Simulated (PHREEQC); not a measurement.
A solution holds 3.1 mmol/kgw HF, 11 mmol/kgw NH4HF2, 0.049 mmol/kgw (NH4)2SiF6 and 0.6 mmol/kgw H3PO4, at 20 °C. It is in equilibrium with CO2 at log p = -2 (atm). Otherwise closed; pH follows from the charge balance.

Computed with PHREEQC (ion-association model, phreeqc.dat).

No solid was allowed to form.

**Question.** What pH does the model give?

**Answer.** pH 3.01.

**Question.** In which forms is F present?

**Answer.** HF 51 %, F- 43 %, HF2- 4.2 %, SiF6-2 1.2 % of the F.

Complexes and solids missing from the database can't appear. SiF6-2 is the database's only silicon fluoride.
